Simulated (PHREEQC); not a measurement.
Part of a PHREEQC output (ion-association model, phreeqc.dat) (species under 1e-09 mol/kgw left out):

```
Initial solution 1.

-----------------------------Solution composition------------------------------

	Elements           Molality       Moles

	Cl                4.800e-01   4.800e-01
	K                 2.400e-01   2.400e-01
	N(-3)             4.800e-01   4.800e-01

----------------------------Description of solution----------------------------

                                       pH  =   9.517      Charge balance
                                       pe  =   4.000
    Specific Conductance (µS/cm,  25°C)  = 51544
                        Density (g/cm³)  =   1.01008
                               Volume (L)  =   1.02449
                        Activity of water  =   0.980
                 Ionic strength (mol/kgw)  =   4.801e-01
                       Mass of water (kg)  =   1.000e+00
                 Total alkalinity (eq/kg)  =   2.400e-01
                       Temperature (°C)  =  25.00
                  Electrical balance (eq)  =  -1.856e-17
 Percent error, 100*(Cat-|An|)/(Cat+|An|)  =  -0.00
                               Iterations  =   6
                                  Total H  = 1.126925e+02
                                  Total O  = 5.550627e+01

----------------------------Distribution of species----------------------------

                                               Log       Log       Log    mole V
   Species          Molality    Activity  Molality  Activity     Gamma  cm³/mol

   OH-             5.132e-05   3.263e-05    -4.290    -4.486    -0.197     -2.96
   H2O             5.551e+01   9.796e-01     1.744    -0.009     0.000     18.07
Cl            4.800e-01
   Cl-             4.800e-01   3.133e-01    -0.319    -0.504    -0.185     18.68
K             2.400e-01
   K+              2.400e-01   1.551e-01    -0.620    -0.809    -0.189      9.55
N(-3)         4.800e-01
   NH4+            2.401e-01   1.429e-01    -0.620    -0.845    -0.225     18.38
   NH3             2.399e-01   2.680e-01    -0.620    -0.572     0.048     24.42

------------------------------Saturation indices-------------------------------

  Phase               SI** log IAP   log K(298 K,   1 atm)

  H2(g)           -27.08    -30.18   -3.10  H2
  H2O(g)           -1.51     -0.01    1.50  H2O
  NH3(g)           -2.37     -0.57    1.80  NH3
  O2(g)           -29.14    -32.03   -2.89  O2
  Sylvite          -2.21     -1.31    0.90  KCl

**For a gas, SI = log10(fugacity). Fugacity = pressure * phi / 1 atm.
  For ideal gases, phi = 1.
```

**Question.** What share of the N does its main species hold, and what mean charge does dissolved N carry?

**Answer.** NH4+ holds 50 % of the N; over all its species the charge per N is 0.50.

This is a speciation only: nothing precipitates in the calculation. Rows of some solids may be left out of the saturation table. The pe isn't typed and stays at its default of 4, so the indices of metals, sulfur and redox gases mean little.
